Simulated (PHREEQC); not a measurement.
PHREEQC input (ion-association model, phreeqc.dat):

```
SOLUTION 1
  temp 35
  units mol/kgw
  pH 7 charge
  Cl 0.352
  Cu(2) 0.041
  S(6) 0.00022
  Na 0.27
END
```

Output:

```
Initial solution 1.

-----------------------------Solution composition------------------------------

	Elements           Molality       Moles

	Cl                3.520e-01   3.520e-01
	Cu(2)             4.100e-02   4.100e-02
	Na                2.700e-01   2.700e-01
	S(6)              2.200e-04   2.200e-04

----------------------------Description of solution----------------------------

                                       pH  =   3.470      Charge balance
                                       pe  =   4.000
    Specific Conductance (µS/cm,  35°C)  = 38091
                        Density (g/cm³)  =   1.00961
                               Volume (L)  =   1.01160
                        Activity of water  =   0.989
                 Ionic strength (mol/kgw)  =   3.681e-01
                       Mass of water (kg)  =   1.000e+00
                 Total alkalinity (eq/kg)  =  -4.400e-04
                       Temperature (°C)  =  35.00
                  Electrical balance (eq)  =   2.316e-11
 Percent error, 100*(Cat-|An|)/(Cat+|An|)  =   0.00
                               Iterations  =   8
                                  Total H  = 1.110129e+02
                                  Total O  = 5.550710e+01

----------------------------Distribution of species----------------------------

                                               Log       Log       Log    mole V
   Species          Molality    Activity  Molality  Activity     Gamma  cm³/mol

   H+              4.391e-04   3.390e-04    -3.357    -3.470    -0.112      0.00
   OH-             9.345e-11   6.101e-11   -10.029   -10.215    -0.185     -2.85
   H2O             5.551e+01   9.889e-01     1.744    -0.005     0.000     18.12
Cl            3.520e-01
   Cl-             3.389e-01   2.259e-01    -0.470    -0.646    -0.176     18.82
   CuCl+           1.125e-02   7.522e-03    -1.949    -2.124    -0.175     -0.74
   CuCl2           9.308e-04   1.013e-03    -3.031    -2.994     0.037     41.14
   CuCl3-          1.442e-06   9.639e-07    -5.841    -6.016    -0.175     (0)
   CuCl4-2         5.818e-09   1.365e-09    -8.235    -8.865    -0.630     (0)
Cu(2)         4.100e-02
   Cu+2            2.877e-02   7.703e-03    -1.541    -2.113    -0.572    -25.60
   CuCl+           1.125e-02   7.522e-03    -1.949    -2.124    -0.175     -0.74
   CuCl2           9.308e-04   1.013e-03    -3.031    -2.994     0.037     41.14
   CuSO4           4.546e-05   4.948e-05    -4.342    -4.306     0.037     14.18
   CuCl3-          1.442e-06   9.639e-07    -5.841    -6.016    -0.175     (0)
   CuOH+           3.362e-07   2.247e-07    -6.473    -6.648    -0.175     (0)
   Cu2(OH)2+2      2.072e-07   5.776e-08    -6.684    -7.238    -0.555     (0)
   CuCl4-2         5.818e-09   1.365e-09    -8.235    -8.865    -0.630     (0)
   Cu(OH)2         1.259e-09   1.370e-09    -8.900    -8.863     0.037     (0)
   Cu(OH)3-        3.315e-19   2.408e-19   -18.480   -18.618    -0.139     (0)
   Cu(OH)4-2       5.031e-28   1.402e-28   -27.298   -27.853    -0.555     (0)
H(0)          1.357e-18
   H2              6.786e-19   7.387e-19   -18.168   -18.132     0.037     28.60
Na            2.700e-01
   Na+             2.700e-01   1.941e-01    -0.569    -0.712    -0.143     -0.33
   NaSO4-          4.314e-05   3.045e-05    -4.365    -4.516    -0.151     18.86
   NaOH            1.088e-21   1.184e-21   -20.963   -20.926     0.037     (0)
O(0)          0.000e+00
   O2              0.000e+00   0.000e+00   -53.041   -53.004     0.037     31.10
S(6)          2.200e-04
   SO4-2           1.297e-04   2.943e-05    -3.887    -4.531    -0.644     17.86
   CuSO4           4.546e-05   4.948e-05    -4.342    -4.306     0.037     14.18
   NaSO4-          4.314e-05   3.045e-05    -4.365    -4.516    -0.151     18.86
   HSO4-           1.674e-06   1.217e-06    -5.776    -5.915    -0.139     41.37

------------------------------Saturation indices-------------------------------

  Phase               SI** log IAP   log K(308 K,   1 atm)

  H2(g)           -15.01    -18.13   -3.12  H2
  H2O(g)           -1.26     -0.00    1.26  H2O
  Halite           -2.94     -1.36    1.58  NaCl
  O2(g)           -50.05    -53.00   -2.96  O2

**For a gas, SI = log10(fugacity). Fugacity = pressure * phi / 1 atm.
  For ideal gases, phi = 1.
```

No solid was allowed to form. Rows of some solids may be left out of the saturation table. The pe isn't typed and stays at its default of 4, so the indices of metals, sulfur and redox gases mean little. Solids whose constants lack an enthalpy keep their 25 °C log K in the table.
